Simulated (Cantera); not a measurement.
Input (Python, Cantera) and output of one run.

```python
import numpy as np
import cantera as ct

gas_names = """
    C CH CH2 CH3 CH2OH CH3O CH4 CH3OH CO CO2 COOH C2 C2H CHCO,ketyl C2H2,acetylene C2H2,vinylidene
    CH2CO,ketene C2H3,vinyl CH3CO,acetyl C2H4 C2H4O,ethylen CH3CHO,ethanal CH3COOH (HCOOH)2 C2H5 C2H6
    CH3OCH3 C2H5OH C2O C3 C3H3,propargyl C3H4,allene C3H4,propyne C3H4,cyclo- C3H5,allyl C3H6,propylene
    C3H6,cyclo- C3H6O C3H7,n-propyl C3H7,i-propyl C3H8 C3H8O,1propanol C3H8O,2propanol C3O2 C4 C4H2
    C4H4,1,3-cyclo- C4H6,butadiene C4H6,2-butyne C4H6,cyclo- C4H8,1-butene C4H8,cis2-buten
    C4H8,tr2-butene C4H8,isobutene C4H8,cyclo- (CH3COOH)2 C4H9,n-butyl C4H9,i-butyl C4H9,s-butyl
    C4H9,t-butyl C4H10,isobutane C4H10,n-butane C5 C5H6,1,3cyclo- C5H8,cyclo- C5H10,1-pentene
    C5H10,cyclo- C5H11,pentyl C5H11,t-pentyl C5H12,n-pentane C5H12,i-pentane CH3C(CH3)2CH3 C6H2
    C6H5,phenyl C6H5O,phenoxy C6H6 C6H5OH,phenol C6H10,cyclo- C6H12,1-hexene C6H12,cyclo- C6H13,n-hexyl
    C7H7,benzyl C7H8 C7H8O,cresol C7H14,1-heptene C7H15,n-heptyl C7H16,n-heptane C8H8,styrene
    C8H10,ethylbenz C8H16,1-octene C8H17,n-octyl C8H18,isooctane C8H18,n-octane C9H19,n-nonyl
    C10H8,naphthale C10H21,n-decyl C12H9,o-bipheny C12H10,bipheny H HCO HO2 H2 HCHO,formaldehy HCOOH H2O
    H2O2 O OH O2 O3 Si SiC SiC2 SiC4H12 SiH SiH2 SiH3 SiH4 SiO SiO2 Si2 Si2C Si3
""".split()
cond_names = """
    C(gr) C6H6(L) C7H8(L) C8H18(L),n-octa H2O(s) H2O(L) Si(cr) Si(L) SiC(b) SiO2(Lqz) SiO2(hqz) SiO2(L)
""".split()


def load(file, names, dense=False):
    # The tables refer to 1 bar. Condensed volumes are neglected.
    table = {s.name: s for s in ct.Species.list_from_file(file)}
    out = []
    for n in names:
        d = dict(table[n].input_data)
        d["thermo"] = dict(d["thermo"], **{"reference-pressure": 1e5})
        if dense:
            d["equation-of-state"] = {"model": "constant-volume", "density": "1e6 g/cm^3"}
        out.append(ct.Species.from_dict(d))
    return out


gas = ct.Solution(thermo="ideal-gas", species=load("nasa_gas.yaml", gas_names))
cond = {s.name: ct.Solution(thermo="fixed-stoichiometry", species=[s], name=s.name)
        for s in load("nasa_condensed.yaml", cond_names, dense=True)}
atoms = {
    'SiC': {'Si': 1, 'C': 1},
    'O2': {'O': 2},
    'H2': {'H': 2},
}
top_T = {'C(gr)': 4500, 'SiC(b)': 3050}  # K; cautious upper limits of use, not melting points


def equilibrate(T, P, feed):
    n = {}
    for name, mol in feed.items():
        for a, k in atoms[name].items():
            n[a] = n.get(a, 0.0) + k * mol
    gas.TPX = T, P, n
    mass = sum(n.values()) * gas.mean_molecular_weight
    gas.equilibrate("TP")
    valid = [c for c in cond.values() if c.min_temp <= T <= top_T.get(c.name, c.max_temp)]
    mix = ct.Mixture([(gas, mass / gas.mean_molecular_weight)] + [(c, 0.0) for c in valid])
    mix.T, mix.P = T, P
    mix.equilibrate("TP", solver="vcs", rtol=1e-11, max_steps=5000)
    return mix


results = []
P = 7000  # Pa
for T in [1400, 1450, 1500, 1550, 1600, 1650, 1700, 1750, 1800, 1850, 1900, 1950, 2000]:
    for m in [0.0034, 0.0063, 0.012, 0.021, 0.04, 0.074, 0.14, 0.25, 0.47]:
        feed = {'SiC': 1, 'O2': m, 'H2': 3.3}  # mol
        mix = equilibrate(T, P, feed)
        results.append((T, P, feed, dict(zip(mix.species_names, mix.species_moles))))

for T, P, feed, n in results:
    print(f"{T:7g} {feed['O2']:10.4g}  " + (" + ".join(c for c in cond_names if n.get(c, 0) > 1e-12) or "gas only"))
```

Output:

```
   1400     0.0034  SiC(b) + SiO2(hqz)
   1400     0.0063  SiC(b) + SiO2(hqz)
   1400      0.012  SiC(b) + SiO2(hqz)
   1400      0.021  SiC(b) + SiO2(hqz)
   1400       0.04  SiC(b) + SiO2(hqz)
   1400      0.074  SiC(b) + SiO2(hqz)
   1400       0.14  SiC(b) + SiO2(hqz)
   1400       0.25  SiC(b) + SiO2(hqz)
   1400       0.47  C(gr) + SiC(b) + SiO2(hqz)
   1450     0.0034  SiC(b)
   1450     0.0063  SiC(b) + SiO2(hqz)
   1450      0.012  SiC(b) + SiO2(hqz)
   1450      0.021  SiC(b) + SiO2(hqz)
   1450       0.04  SiC(b) + SiO2(hqz)
   1450      0.074  SiC(b) + SiO2(hqz)
   1450       0.14  SiC(b) + SiO2(hqz)
   1450       0.25  SiC(b) + SiO2(hqz)
   1450       0.47  SiC(b) + SiO2(hqz)
   1500     0.0034  SiC(b)
   1500     0.0063  SiC(b)
   1500      0.012  SiC(b) + SiO2(hqz)
   1500      0.021  SiC(b) + SiO2(hqz)
   1500       0.04  SiC(b) + SiO2(hqz)
   1500      0.074  SiC(b) + SiO2(hqz)
   1500       0.14  SiC(b) + SiO2(hqz)
   1500       0.25  SiC(b) + SiO2(hqz)
   1500       0.47  SiC(b) + SiO2(hqz)
   1550     0.0034  SiC(b)
   1550     0.0063  SiC(b)
   1550      0.012  SiC(b)
   1550      0.021  SiC(b)
   1550       0.04  SiC(b) + SiO2(hqz)
   1550      0.074  SiC(b) + SiO2(hqz)
   1550       0.14  SiC(b) + SiO2(hqz)
   1550       0.25  SiC(b) + SiO2(hqz)
   1550       0.47  SiC(b) + SiO2(hqz)
   1600     0.0034  SiC(b)
   1600     0.0063  SiC(b)
   1600      0.012  SiC(b)
   1600      0.021  SiC(b)
   1600       0.04  SiC(b)
   1600      0.074  SiC(b) + SiO2(hqz)
   1600       0.14  SiC(b) + SiO2(hqz)
   1600       0.25  SiC(b) + SiO2(hqz)
   1600       0.47  SiC(b) + SiO2(hqz)
   1650     0.0034  SiC(b)
   1650     0.0063  SiC(b)
   1650      0.012  SiC(b)
   1650      0.021  SiC(b)
   1650       0.04  SiC(b)
   1650      0.074  SiC(b)
   1650       0.14  SiC(b)
   1650       0.25  SiC(b) + SiO2(hqz)
   1650       0.47  SiC(b) + SiO2(hqz)
   1700     0.0034  SiC(b)
   1700     0.0063  SiC(b)
   1700      0.012  SiC(b)
   1700      0.021  SiC(b)
   1700       0.04  SiC(b)
   1700      0.074  SiC(b)
   1700       0.14  SiC(b)
   1700       0.25  SiC(b)
   1700       0.47  SiC(b) + SiO2(L)
   1750     0.0034  SiC(b)
   1750     0.0063  SiC(b)
   1750      0.012  SiC(b)
   1750      0.021  SiC(b)
   1750       0.04  SiC(b)
   1750      0.074  SiC(b)
   1750       0.14  SiC(b)
   1750       0.25  SiC(b)
   1750       0.47  SiC(b)
   1800     0.0034  SiC(b)
   1800     0.0063  SiC(b)
   1800      0.012  SiC(b)
   1800      0.021  SiC(b)
   1800       0.04  SiC(b)
   1800      0.074  SiC(b)
   1800       0.14  SiC(b)
   1800       0.25  SiC(b)
   1800       0.47  SiC(b)
   1850     0.0034  SiC(b)
   1850     0.0063  SiC(b)
   1850      0.012  SiC(b)
   1850      0.021  SiC(b)
   1850       0.04  SiC(b)
   1850      0.074  SiC(b)
   1850       0.14  SiC(b)
   1850       0.25  SiC(b)
   1850       0.47  SiC(b)
   1900     0.0034  SiC(b)
   1900     0.0063  SiC(b)
   1900      0.012  SiC(b)
   1900      0.021  SiC(b)
   1900       0.04  SiC(b)
   1900      0.074  SiC(b)
   1900       0.14  SiC(b)
   1900       0.25  SiC(b)
   1900       0.47  SiC(b)
   1950     0.0034  SiC(b)
   1950     0.0063  SiC(b)
   1950      0.012  SiC(b)
   1950      0.021  SiC(b)
   1950       0.04  SiC(b)
   1950      0.074  SiC(b)
   1950       0.14  SiC(b)
   1950       0.25  SiC(b)
   1950       0.47  SiC(b)
   2000     0.0034  SiC(b)
   2000     0.0063  SiC(b)
   2000      0.012  SiC(b)
   2000      0.021  SiC(b)
   2000       0.04  SiC(b)
   2000      0.074  SiC(b)
   2000       0.14  SiC(b)
   2000       0.25  SiC(b)
   2000       0.47  SiC(b)
```

Method: chemical equilibrium by Gibbs-energy minimisation in Cantera with the NASA 1993 tables (ideal gas, pure condensed phases). Mutual solubility and eutectic melting of coexisting phases are not modelled. The tables hold silica as quartz up to 1696 K and as liquid above; real silica turns to tridymite and cristobalite and melts near 1996 K.
